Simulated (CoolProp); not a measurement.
1-butene at 298.15 K and 7.03 MPa is throttled through a valve to 4.25 MPa with no heat exchange. Each further row changes one setting.

Model: reference Helmholtz-energy equation of state, Lemmon 2005, in CoolProp. It is a short technical equation, of lower accuracy than the large ones.

```csv
case,temperature change (K),final density (kg/m³)
as stated,___,594
outlet pressure 1.27 MPa,___,___
outlet pressure 5.53 MPa,___,597
```

### Question
Some entries are withheld; supply them.

### Answer

- as stated, temperature change (K): +0.9
- outlet pressure 1.27 MPa, temperature change (K): +1.7
- outlet pressure 1.27 MPa, final density (kg/m³): 588
- outlet pressure 5.53 MPa, temperature change (K): +0.5
